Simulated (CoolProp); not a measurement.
The fluid at 327.86 K and 1.41 MPa is throttled through a valve to 0.0516 MPa with no heat exchange. The same conditions are run with several fluids, on thermodynamics alone (safety and materials aside).

The numbers come from the reference Helmholtz-energy equation of state of each fluid (1-butene: Lemmon 2005; decamethylcyclopentasiloxane (D5): Thol 2019; isobutane: Bücker 2006; cyclohexane: Zhou 2014; isopentane: Lemmon 2006) in CoolProp.

```tsv
fluid	temperature change (K)	final phase	final density (kg/m³)
1-butene	-77.1	two-phase, vapour fraction 0.432	3.29
decamethylcyclopentasiloxane (D5)	+0.5	liquid	921
isobutane	-82.5	two-phase, vapour fraction 0.518	2.91
cyclohexane	+0.5	liquid	745
isopentane	-45.1	two-phase, vapour fraction 0.295	5.49
```
